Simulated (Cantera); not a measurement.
A perfectly stirred reactor is fed with C2H4 : O2 : N2 = 0.016 : 0.0032 : 1 (molar parts), at 0.910 bar; it is held at 1400 K, and followed from long to short residence time.

Cantera simulation using GRI-Mech 3.0 (53 species, 325 reactions); the numbers are that mechanism's predictions, not measurements. GRI-Mech 3.0 was tuned for natural gas; its chemistry of ethylene as a main component is partial and can be far from experiment. GRI-Mech 3.0 stops at C3 and has no aromatics, soot or wall deposition, so with more carbon than oxygen in the feed, carbon stays in small species such as C2H2 where larger ones or solid carbon would form.

x: mole fraction; the columns are a selection and need not sum to one.

```tsv
τ (s)	x C2H4	x O2	x HCO	x NO	x H2O2	x H
2.3	0.000326	7.68e-5	1.48e-10	[?]	7.79e-11	3.15e-6
0.68	0.000517	0.000139	4.75e-10	[?]	1.74e-10	5.38e-6
0.20	0.000888	0.000243	1.64e-9	[?]	3.64e-10	9.09e-6
0.060	0.00160	0.000403	5.84e-9	[?]	7.30e-10	1.47e-5
0.018	0.00296	0.000635	2.12e-8	[?]	1.45e-9	2.22e-5
0.0053	0.00536	0.000959	7.60e-8	[?]	2.93e-9	3.16e-5
0.0016	0.00847	0.00140	2.39e-7	[?]	5.95e-9	4.24e-5
0.00047	0.0115	0.00201	6.06e-7	[?]	1.26e-8	5.48e-5
0.00014	0.0139	0.00264	9.51e-7	[?]	2.06e-8	6.02e-5
```

Problem. Some entries are withheld; supply them.

Solution. 
- 2.3, x NO: 2.52e-9
- 0.68, x NO: 5.22e-9
- 0.20, x NO: 1.04e-8
- 0.060, x NO: 1.93e-8
- 0.018, x NO: 3.23e-8
- 0.0053, x NO: 4.92e-8
- 0.0016, x NO: 6.51e-8
- 0.00047, x NO: 5.89e-8
- 0.00014, x NO: 2.25e-8
